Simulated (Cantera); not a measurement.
Source: NASA polynomial tables (part measured, part estimated), evaluated in Cantera. Values are per mole of reaction as written; species without (g) are pure solids or liquids, kept so even where they would boil at 1 bar. VN, VO: taken at fixed stoichiometry.

H2O2(g) + VN = H2(g) + NO2(g) + V, with ΔH° = 387.7 kJ and ΔS° = 128.0 J/K at 300 K.

Problem. How far is the shortcut ΔG° ≈ ΔH°(300 K) − T·ΔS°(300 K) from the full temperature-dependent value at 650, 725, 800, 875, 950, 1025 K?

Solution. 
| T (K) | shortcut (kJ) | full (kJ) | difference (kJ) | difference in log10 K |
|---|---|---|---|---|
| 650 | 304.4 | 303.4 | 1.0 | -0.08 |
| 725 | 294.8 | 293.5 | 1.3 | -0.10 |
| 800 | 285.2 | 283.6 | 1.6 | -0.11 |
| 875 | 275.6 | 273.7 | 1.9 | -0.12 |
| 950 | 266.0 | 263.8 | 2.2 | -0.12 |
| 1025 | 256.4 | 253.9 | 2.5 | -0.13 |
The shortcut ignores the heat-capacity change of the reaction.
